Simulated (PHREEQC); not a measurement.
PHREEQC input (acid-base model without metal-ligand complexes, phreeqc.dat):

```
SOLUTION 1
  temp 50
  units mol/kgw
  pH 7 charge
  S(6) 0.021
  Cu(2) 0.016
  Na 0.01
END
```

Output:

```
Initial solution 1.

-----------------------------Solution composition------------------------------

	Elements           Molality       Moles

	Cu(2)             1.600e-02   1.600e-02
	Na                1.000e-02   1.000e-02
	S(6)              2.100e-02   2.100e-02

----------------------------Description of solution----------------------------

                                       pH  =   4.493      Charge balance
                                       pe  =   4.000
    Specific Conductance (µS/cm,  50°C)  = 6597
                        Density (g/cm³)  =   0.99131
                               Volume (L)  =   1.01206
                        Activity of water  =   0.999
                 Ionic strength (mol/kgw)  =   7.883e-02
                       Mass of water (kg)  =   1.000e+00
                 Total alkalinity (eq/kg)  =  -4.378e-16
                       Temperature (°C)  =  50.00
                  Electrical balance (eq)  =   1.621e-13
 Percent error, 100*(Cat-|An|)/(Cat+|An|)  =   0.00
                               Iterations  =   8
                                  Total H  = 1.110126e+02
                                  Total O  = 5.559031e+01

----------------------------Distribution of species----------------------------

                                               Log       Log       Log    mole V
   Species          Molality    Activity  Molality  Activity     Gamma  cm³/mol

   H+              3.875e-05   3.212e-05    -4.412    -4.493    -0.082      0.00
   OH-             2.210e-09   1.703e-09    -8.656    -8.769    -0.113     -3.41
   H2O             5.551e+01   9.992e-01     1.744    -0.000     0.000     18.23
Cu(2)         1.600e-02
   Cu+2            1.590e-02   6.557e-03    -1.799    -2.183    -0.385    -26.37
   Cu2(OH)2+2      4.711e-05   1.798e-05    -4.327    -4.745    -0.418     (0)
   CuOH+           2.624e-06   2.040e-06    -5.581    -5.690    -0.109     (0)
   Cu(OH)2         1.302e-07   1.326e-07    -6.885    -6.877     0.008     (0)
   Cu(OH)3-        3.162e-16   2.486e-16   -15.500   -15.605    -0.105     (0)
   Cu(OH)4-2       4.042e-24   1.543e-24   -23.393   -23.812    -0.418     (0)
H(0)          1.140e-20
   H2              5.700e-21   5.804e-21   -20.244   -20.236     0.008     28.59
Na            1.000e-02
   Na+             1.000e-02   7.903e-03    -2.000    -2.102    -0.102     -0.20
   NaOH            1.322e-21   1.346e-21   -20.879   -20.871     0.008     (0)
O(0)          0.000e+00
   O2              0.000e+00   0.000e+00   -44.472   -44.464     0.008     31.92
S(6)          2.100e-02
   SO4-2           2.094e-02   8.102e-03    -1.679    -2.091    -0.412     17.25
   HSO4-           5.835e-05   4.587e-05    -4.234    -4.339    -0.105     41.55

------------------------------Saturation indices-------------------------------

  Phase               SI** log IAP   log K(323 K,   1 atm)

  H2(g)           -17.10    -20.24   -3.14  H2
  H2O(g)           -0.92     -0.00    0.92  H2O
  O2(g)           -41.43    -44.46   -3.03  O2

**For a gas, SI = log10(fugacity). Fugacity = pressure * phi / 1 atm.
  For ideal gases, phi = 1.
```

No solid was allowed to form. Species that the database lacks are ignored. At this temperature some constants are extrapolated from 25 °C, and those without enthalpy data are left unchanged. Rows of some solids may be left out of the saturation table. The pe isn't typed and stays at its default of 4, so the indices of metals, sulfur and redox gases mean little. Solids whose constants lack an enthalpy keep their 25 °C log K in the table.
